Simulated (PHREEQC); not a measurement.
PHREEQC input (ion-association model, phreeqc.dat):

```
SOLUTION 1
  temp 81
  units mol/kgw
  pH 7 charge
  S(6) 0.0177
  Fe(2) 0.014
  Na 0.0044
END
```

Output (species under 1e-10 mol/kgw left out):

```
Initial solution 1.

-----------------------------Solution composition------------------------------

	Elements           Molality       Moles

	Fe(2)             1.400e-02   1.400e-02
	Na                4.400e-03   4.400e-03
	S(6)              1.770e-02   1.770e-02

----------------------------Description of solution----------------------------

                                       pH  =   3.054      Charge balance
                                       pe  =   4.000
    Specific Conductance (µS/cm,  81°C)  = 5916
                        Density (g/cm³)  =   0.97368
                               Volume (L)  =   1.02969
                        Activity of water  =   0.999
                 Ionic strength (mol/kgw)  =   3.707e-02
                       Mass of water (kg)  =   1.000e+00
                 Total alkalinity (eq/kg)  =  -3.000e-03
                       Temperature (°C)  =  81.00
                  Electrical balance (eq)  =  -1.449e-12
 Percent error, 100*(Cat-|An|)/(Cat+|An|)  =  -0.00
                               Iterations  =   7
                                  Total H  = 1.110154e+02
                                  Total O  = 5.557702e+01

----------------------------Distribution of species----------------------------

                                               Log       Log       Log    mole V
   Species          Molality    Activity  Molality  Activity     Gamma  cm³/mol

   H+              1.037e-03   8.837e-04    -2.984    -3.054    -0.069      0.00
   OH-             3.747e-10   3.047e-10    -9.426    -9.516    -0.090     -4.41
   H2O             5.551e+01   9.995e-01     1.744    -0.000     0.000     18.55
Fe(2)         1.400e-02
   Fe+2            7.495e-03   3.612e-03    -2.125    -2.442    -0.317    -19.76
   FeSO4           6.423e-03   6.478e-03    -2.192    -2.189     0.004    -13.60
   FeHSO4+         8.170e-05   6.701e-05    -4.088    -4.174    -0.086     (0)
   FeOH+           5.300e-08   4.377e-08    -7.276    -7.359    -0.083     (0)
Na            4.400e-03
   Na+             4.278e-03   3.525e-03    -2.369    -2.453    -0.084      0.32
   NaSO4-          1.224e-04   1.015e-04    -3.912    -3.994    -0.082     10.59
S(6)          1.770e-02
   SO4-2           9.191e-03   4.259e-03    -2.037    -2.371    -0.334     15.92
   FeSO4           6.423e-03   6.478e-03    -2.192    -2.189     0.004    -13.60
   HSO4-           1.881e-03   1.543e-03    -2.726    -2.812    -0.086     41.50
   NaSO4-          1.224e-04   1.015e-04    -3.912    -3.994    -0.082     10.59
   FeHSO4+         8.170e-05   6.701e-05    -4.088    -4.174    -0.086     (0)

------------------------------Saturation indices-------------------------------

  Phase               SI** log IAP   log K(354 K,   1 atm)

  H2(g)           -14.33    -17.46   -3.13  H2
  H2O(g)           -0.32     -0.00    0.32  H2O
  Melanterite      -3.08     -4.81   -1.74  FeSO4:7H2O
  O2(g)           -39.14    -42.24   -3.11  O2

**For a gas, SI = log10(fugacity). Fugacity = pressure * phi / 1 atm.
  For ideal gases, phi = 1.
```

Precipitation was switched off in this run. Constants without temperature data keep their 25 °C values here. Rows of some solids may be left out of the saturation table. The pe isn't typed and stays at its default of 4, so the indices of metals, sulfur and redox gases mean little. Solids whose constants lack an enthalpy keep their 25 °C log K in the table.
